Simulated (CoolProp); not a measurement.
CF3OCH3 (HFE-143m) at 293.15 K and 0.18 MPa is compressed adiabatically to 1.08 MPa with isentropic efficiency 0.75. Each further row changes one setting.

Computed with CoolProp (reference Helmholtz-energy equation of state, Akasaka 2012).

```json
[
 {"case": "as stated", "work (kJ/kg)": "[?]", "final temperature (K)": "[?]", "final density (kg/m³)": "[?]"},
 {"case": "efficiency 1", "work (kJ/kg)": "43.4", "final temperature (K)": "351.5", "final density (kg/m³)": "43.9"},
 {"case": "efficiency 0.65", "work (kJ/kg)": "66.7", "final temperature (K)": "[?]", "final density (kg/m³)": "[?]"}
]
```

### Question
What belongs in the gaps?

### Answer

- as stated, work (kJ/kg): 57.8
- as stated, final temperature (K): 364.0
- as stated, final density (kg/m³): 41.4
- efficiency 0.65, final temperature (K): 371.7
- efficiency 0.65, final density (kg/m³): 40.0
